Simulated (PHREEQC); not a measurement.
Synthetic water in mg/L, 25 °C, pH 3.99, pe 9: Na 718; K 0.294; Ca 686; Mg 45.3; Cl 455; S(6) as SO4 2670; Sr 105; Zn 124.

Cl is adjusted to close the charge balance.
Valence states are taken as typed.

Model: ion-association model, phreeqc.dat, run in PHREEQC.

| Item | Value |
|---|---|
| ionic strength | 0.0927 mol/kgw |
| specific conductance | 5930 µS/cm |
| density | 1.002 g/cm³ |
| total alkalinity | -0.220 meq/kg |

```json
[
 {"species": "Na+", "molality": "0.0303", "activity": "0.0239", "log γ": "-0.103"},
 {"species": "Cl-", "molality": "0.0201", "activity": "0.0155", "log γ": "-0.112"},
 {"species": "SO4-2", "molality": "0.0189", "activity": "0.00722", "log γ": "-0.418"},
 {"species": "Ca+2", "molality": "0.0115", "activity": "0.00457", "log γ": "-0.399"},
 {"species": "CaSO4", "molality": "0.00575", "activity": "0.00587", "log γ": "0.009"},
 {"species": "Mg+2", "molality": "0.00111", "activity": "0.000460", "log γ": "-0.382"},
 {"species": "NaSO4-", "molality": "0.00109", "activity": "0.000865", "log γ": "-0.101"},
 {"species": "Zn+2", "molality": "0.00108", "activity": "0.000417", "log γ": "-0.414"},
 {"species": "Sr+2", "molality": "0.000775", "activity": "0.000311", "log γ": "-0.396"},
 {"species": "MgSO4", "molality": "0.000763", "activity": "0.000779", "log γ": "0.009"},
 {"species": "ZnSO4", "molality": "0.000691", "activity": "0.000706", "log γ": "0.009"}
]
```

This is a speciation only: nothing precipitates in the calculation. The solution is supersaturated, for example in Celestite, Gypsum, so a real one may precipitate; this is no full list.
